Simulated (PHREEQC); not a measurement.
Predominance of Ag at 25 °C: total Ag 3e-06 mol/kgw, Cl 0.00012, in an inert sodium salt; pH is set by adding NaOH or an inert acid, and the ionic strength runs from 0.0014 to 0.14 mol/kgw over the map. No CO2 enters from the air. The second axis is pe, inside the stability field of water, with full redox equilibrium. Only these solids could form: Cerargyrite, Ag2O, AgMetal.  Each point names the form that holds most of the Ag.

The numbers come from PHREEQC with the ion-association model, wateq4f.dat.

Task: Which form predominates at each of these points? (1) pH 7, pe 11 (Eh 0.65 V); (2) pH 10, pe 0.5 (Eh 0.03 V); (3) pH 7, pe 9.5 (Eh 0.56 V); (4) pH 7, pe -4 (Eh -0.24 V).

Result: (1) Ag+; (2) AgMetal (solid); (3) Ag+; (4) AgMetal (solid).

Phases and species missing from the database can't appear, and slow reactions may keep a real system off this map.  Bromine and chlorine redox is not in the database.
